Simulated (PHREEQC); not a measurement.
Part of a PHREEQC output (ion-association model, phreeqc.dat) (species under 1e-09 mol/kgw left out):

```
Initial solution 1.

-----------------------------Solution composition------------------------------

	Elements           Molality       Moles

	C(4)              2.900e-02   2.900e-02
	K                 1.900e-04   1.900e-04
	Na                2.900e-02   2.900e-02

----------------------------Description of solution----------------------------

                                       pH  =   8.313      Charge balance
                                       pe  =   4.000
    Specific Conductance (µS/cm,  20°C)  = 2171
                        Density (g/cm³)  =   0.99999
                               Volume (L)  =   1.00245
                        Activity of water  =   0.999
                 Ionic strength (mol/kgw)  =   2.915e-02
                       Mass of water (kg)  =   1.000e+00
                 Total alkalinity (eq/kg)  =   2.919e-02
                       Total CO2 (mol/kg)  =   2.900e-02
                       Temperature (°C)  =  20.00
                  Electrical balance (eq)  =  -2.062e-11
 Percent error, 100*(Cat-|An|)/(Cat+|An|)  =  -0.00
                               Iterations  =   6
                                  Total H  = 1.110407e+02
                                  Total O  = 5.559294e+01

----------------------------Distribution of species----------------------------

                                               Log       Log       Log    mole V
   Species          Molality    Activity  Molality  Activity     Gamma  cm³/mol

   OH-             1.660e-06   1.405e-06    -5.780    -5.852    -0.072     -4.17
   H+              5.554e-09   4.866e-09    -8.255    -8.313    -0.057      0.00
   H2O             5.551e+01   9.990e-01     1.744    -0.000     0.000     18.05
C(4)          2.900e-02
   HCO3-           2.792e-02   2.396e-02    -1.554    -1.620    -0.066     24.47
   CO3-2           3.820e-04   2.074e-04    -3.418    -3.683    -0.265     -5.22
   NaHCO3          3.367e-04   3.390e-04    -3.473    -3.470     0.003      1.80
   CO2             2.793e-04   2.812e-04    -3.554    -3.551     0.003     34.19
   NaCO3-          8.568e-05   7.303e-05    -4.067    -4.136    -0.069     -1.29
   (CO2)2          1.216e-09   1.225e-09    -8.915    -8.912     0.003     68.37
K             1.900e-04
   K+              1.900e-04   1.611e-04    -3.721    -3.793    -0.072      8.95
Na            2.900e-02
   Na+             2.858e-02   2.444e-02    -1.544    -1.612    -0.068     -1.56
   NaHCO3          3.367e-04   3.390e-04    -3.473    -3.470     0.003      1.80
   NaCO3-          8.568e-05   7.303e-05    -4.067    -4.136    -0.069     -1.29

------------------------------Saturation indices-------------------------------

  Phase               SI** log IAP   log K(293 K,   1 atm)

  CO2(g)           -2.14     -3.55   -1.41  CO2
  H2(g)           -24.67    -27.75   -3.09  H2
  H2O(g)           -1.63     -0.00    1.63  H2O
  O2(g)           -35.66    -38.51   -2.85  O2

**For a gas, SI = log10(fugacity). Fugacity = pressure * phi / 1 atm.
  For ideal gases, phi = 1.
```

Question: What share of the C does its main species hold, and what mean charge does dissolved C carry?

Answer: HCO3- holds 96 % of the C; over all its species the charge per C is -0.99.

Precipitation was switched off in this run. Rows of some solids may be left out of the saturation table. The pe isn't typed and stays at its default of 4, so the indices of metals, sulfur and redox gases mean little.
